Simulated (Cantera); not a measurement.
Feed: 1 mol SiF4, 0.057 mol C2H2, a varied amount of H2, at 0.370 bar.

These are equilibrium values from Cantera (NASA tables, ideal gas, pure condensed phases), not measurements of a reactor. Candidate condensed phases: C, C6H6, C7H8, C8H18, Si, SiC; 113 gas species. The tables' values for SiF2, SiF3 are old estimates. Rates play no part.

Stable condensed phases, one row left out:

```
T in °C \ n(H2) in mol
         1.1   2 3.5 6.1  11  19  33  58 100
   1602    A   A   A   A   A   B   C   C   C
   1502    A   A   A   A   A   B   B   C   C
   1402    A   A   A   A   A   B   B   C   C
   1302    A   A   A   A   A   B   B   B   C
   1102    A   A   A   A   A   A   B   C   C
   1002    A   A   A   A   A   A   A   D   D
    902    A   A   A   A   A   D   D   D   D
    802    A   A   A   A   D   D   D   D   D
```

A: C; B: C + SiC; C: SiC; D: gas only.

Task: Give the row for 1202 °C.

Result: 1.1: C; 2: C; 3.5: C; 6.1: C; 11: C; 19: C + SiC; 33: C + SiC; 58: C + SiC; 100: SiC.
